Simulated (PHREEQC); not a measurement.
Part of a PHREEQC output (ion-association model, phreeqc.dat) (species under 1e-09 mol/kgw left out):

```
Initial solution 1.

-----------------------------Solution composition------------------------------

	Elements           Molality       Moles

	Ca                1.204e-02   1.204e-02
	Cl                5.485e-03   5.485e-03  Charge balance
	Cu(2)             7.799e-06   7.799e-06
	K                 8.210e-04   8.210e-04
	Mg                1.386e-04   1.386e-04
	Na                4.669e-03   4.669e-03
	S(6)              2.433e-02   2.433e-02
	Zn                5.264e-04   5.264e-04

----------------------------Description of solution----------------------------

                                       pH  =   1.900
                                       pe  =   8.500
    Specific Conductance (µS/cm,  25°C)  = 7641
                        Density (g/cm³)  =   0.99976
                               Volume (L)  =   1.00346
                        Activity of water  =   0.999
                 Ionic strength (mol/kgw)  =   5.852e-02
                       Mass of water (kg)  =   1.000e+00
                 Total alkalinity (eq/kg)  =  -2.323e-02
                       Temperature (°C)  =  25.00
                  Electrical balance (eq)  =  -2.849e-10
 Percent error, 100*(Cat-|An|)/(Cat+|An|)  =  -0.00
                               Iterations  =   8
                                  Total H  = 1.110357e+02
                                  Total O  = 5.560355e+01

----------------------------Distribution of species----------------------------

                                               Log       Log       Log    mole V
   Species          Molality    Activity  Molality  Activity     Gamma  cm³/mol

   H+              1.486e-02   1.259e-02    -1.828    -1.900    -0.072      0.00
   H2O             5.551e+01   9.990e-01     1.744    -0.000     0.000     18.07
Ca            1.204e-02
   Ca+2            8.207e-03   3.721e-03    -2.086    -2.429    -0.344    -17.58
   CaSO4           3.473e-03   3.520e-03    -2.459    -2.453     0.006      7.50
   CaHSO4+         3.587e-04   2.913e-04    -3.445    -3.536    -0.090     (0)
Cl            5.485e-03
   Cl-             5.483e-03   4.408e-03    -2.261    -2.356    -0.095     18.27
   ZnCl+           2.137e-06   1.723e-06    -5.670    -5.764    -0.094    -13.96
   CuCl+           3.537e-08   2.851e-08    -7.451    -7.545    -0.094      0.85
   ZnCl2           7.846e-09   7.952e-09    -8.105    -8.100     0.006    102.03
Cu(2)         7.799e-06
   Cu+2            5.188e-06   2.403e-06    -5.285    -5.619    -0.334    -26.08
   CuSO4           2.576e-06   2.611e-06    -5.589    -5.583     0.006     13.09
   CuCl+           3.537e-08   2.851e-08    -7.451    -7.545    -0.094      0.85
K             8.210e-04
   K+              7.920e-04   6.354e-04    -3.101    -3.197    -0.096      9.18
   KSO4-           2.898e-05   2.375e-05    -4.538    -4.624    -0.086     34.30
Mg            1.386e-04
   Mg+2            8.813e-05   4.106e-05    -4.055    -4.387    -0.332    -21.28
   MgSO4           5.052e-05   5.121e-05    -4.297    -4.291     0.006      5.84
Na            4.669e-03
   Na+             4.548e-03   3.711e-03    -2.342    -2.431    -0.088     -1.19
   NaSO4-          1.207e-04   9.895e-05    -3.918    -4.005    -0.086     15.62
S(6)          2.433e-02
   SO4-2           1.206e-02   5.320e-03    -1.919    -2.274    -0.356     15.31
   HSO4-           8.019e-03   6.512e-03    -2.096    -2.186    -0.090     40.47
   CaSO4           3.473e-03   3.520e-03    -2.459    -2.453     0.006      7.50
   CaHSO4+         3.587e-04   2.913e-04    -3.445    -3.536    -0.090     (0)
   ZnSO4           1.787e-04   1.811e-04    -3.748    -3.742     0.006     21.71
   NaSO4-          1.207e-04   9.895e-05    -3.918    -4.005    -0.086     15.62
   MgSO4           5.052e-05   5.121e-05    -4.297    -4.291     0.006      5.84
   KSO4-           2.898e-05   2.375e-05    -4.538    -4.624    -0.086     34.30
   Zn(SO4)2-2      1.801e-05   7.833e-06    -4.744    -5.106    -0.362    -11.91
   CuSO4           2.576e-06   2.611e-06    -5.589    -5.583     0.006     13.09
Zn            5.264e-04
   Zn+2            3.275e-04   1.452e-04    -3.485    -3.838    -0.353    -24.82
   ZnSO4           1.787e-04   1.811e-04    -3.748    -3.742     0.006     21.71
   Zn(SO4)2-2      1.801e-05   7.833e-06    -4.744    -5.106    -0.362    -11.91
   ZnCl+           2.137e-06   1.723e-06    -5.670    -5.764    -0.094    -13.96
   ZnCl2           7.846e-09   7.952e-09    -8.105    -8.100     0.006    102.03

------------------------------Saturation indices-------------------------------

  Phase               SI** log IAP   log K(298 K,   1 atm)

  Gypsum           -0.12     -4.70   -4.58  CaSO4:2H2O
  H2(g)           -20.85    -23.95   -3.10  H2
  H2O(g)           -1.50     -0.00    1.50  H2O
  Halite           -6.36     -4.79    1.57  NaCl
  O2(g)           -41.59    -44.48   -2.89  O2
  Sylvite          -6.45     -5.55    0.90  KCl
  Zn(OH)2(e)      -11.54     -0.04   11.50  Zn(OH)2

**For a gas, SI = log10(fugacity). Fugacity = pressure * phi / 1 atm.
  For ideal gases, phi = 1.
```

### Question
What share of the Zn does its main species hold, and what mean charge does dissolved Zn carry?

### Answer
Zn+2 holds 62 % of the Zn; over all its species the charge per Zn is 1.18.

Precipitation was switched off in this run. Rows of some solids may be left out of the saturation table.
